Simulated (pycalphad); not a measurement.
All values are pycalphad results on the COST 507 light-alloy database (1999) (1 atm), not direct measurements. No gas phase is included, though pure Mg would boil below 1650 K. The database dates from 1999; later assessments differ in places, in temperatures and in the compounds included. The system is extrapolated from its subsystems; higher-order compounds may be missing. Diffusion is slow at the low end, where real alloys seldom reach equilibrium.

Q: How does the equilibrium phase assembly of Mg-0.35Cu-0.57Si-0.51Al (at.%) change on cooling from 1650 K to 350 K?

A: 
```tsv
T (K)	phases above	phases below
912.6	liquid	hcp + liquid
901.2	hcp + liquid	hcp + liquid + MG2SI
785.2	hcp + liquid + MG2SI	hcp + LAVES_C15 + liquid + MG2SI
781.5	hcp + LAVES_C15 + liquid + MG2SI	hcp + LAVES_C15 + MG2SI
582.3	hcp + LAVES_C15 + MG2SI	hcp + LAVES_C15 + LAVES_C36 + MG2SI
565.3	hcp + LAVES_C15 + LAVES_C36 + MG2SI	hcp + LAVES_C36 + MG2SI
382.4	hcp + LAVES_C36 + MG2SI	hcp + LAVES_C36 + MG2SI + QPHASE
```
Changes were sought between steps of 25 K, so a narrower field can be missed.

Database names, with the compositions (at.%) that they take in these runs: MG2SI: Mg 67 Si 33; LAVES_C15: Cu 40-43 Mg 33 Al 23-27; LAVES_C36: Al 31-36 Cu 31-35 Mg 33; QPHASE: Al 44 Mg 38 Cu 19.
